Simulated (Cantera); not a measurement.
Cantera run, input and output.

```python
import numpy as np
import cantera as ct

gas = ct.Solution("gri30.yaml")
gas.TPX = 725, 100000, {'C2H4': 1, 'O2': 1.76, 'N2': 6.64}
inlet = ct.Reservoir(gas, clone=True)
gas.equilibrate("HP")  # start burning
reactor = ct.IdealGasConstPressureReactor(gas, energy="on", clone=False)
exhaust = ct.Reservoir(gas, clone=True)
tau = [0.059, 0.019, 0.0064, 0.0021, 0.00069, 0.00023, 7.4e-05, 2.4e-05, 8e-06][0]
for a, b in ((inlet, reactor), (reactor, exhaust)):
    ct.MassFlowController(a, b, mdot=lambda t: reactor.mass / tau)
net = ct.ReactorNet([reactor])
show = ['C2H4', 'O2', 'HCN', 'CH3', 'CO', 'NO']

rows = []
print(f"{'tau/s':>10s}{'T/K':>9s}" + "".join(f"{s:>11s}" for s in show))
for tau in [0.059, 0.019, 0.0064, 0.0021, 0.00069, 0.00023, 7.4e-05, 2.4e-05, 8e-06]:
    net.initial_time = 0.0
    net.advance(30 * tau)
    before = gas.X
    net.advance(40 * tau)
    drift = np.max(np.abs(gas.X - before) / (gas.X + 1e-9))
    rows.append([gas.T, *gas[show].X, drift])
    print(f"{tau:10.3e}{gas.T:9.1f}" + "".join(f"{x:11.3e}" for x in gas[show].X))
```

Output:

```
     tau/s      T/K       C2H4         O2        HCN        CH3         CO         NO
 5.900e-02   2351.2  1.880e-06  5.710e-05  1.098e-05  8.162e-06  1.518e-01  3.490e-04
 1.900e-02   2340.1  4.827e-06  1.153e-04  2.682e-05  1.660e-05  1.514e-01  4.160e-04
 6.400e-03   2326.0  1.186e-05  2.376e-04  5.763e-05  3.161e-05  1.508e-01  4.483e-04
 2.100e-03   2310.4  3.120e-05  5.263e-04  1.224e-04  6.495e-05  1.498e-01  4.510e-04
 6.900e-04   2293.3  8.833e-05  1.268e-03  2.440e-04  1.443e-04  1.479e-01  4.219e-04
 2.300e-04   2265.2  2.650e-04  3.253e-03  3.627e-04  3.150e-04  1.446e-01  3.414e-04
 7.400e-05   2192.5  9.224e-04  9.198e-03  2.910e-04  6.554e-04  1.395e-01  1.905e-04
 2.400e-05   1860.7  8.309e-03  4.189e-02  3.498e-05  1.693e-03  1.211e-01  1.398e-05
 8.000e-06    725.0  1.064e-01  1.872e-01 -4.851e-19 -1.353e-17 -3.009e-15 -1.285e-19
```

Cantera simulation using GRI-Mech 3.0 (53 species, 325 reactions); the numbers are that mechanism's predictions, not measurements. GRI-Mech 3.0 was tuned for natural gas; its chemistry of ethylene as a main component is partial and can be far from experiment.
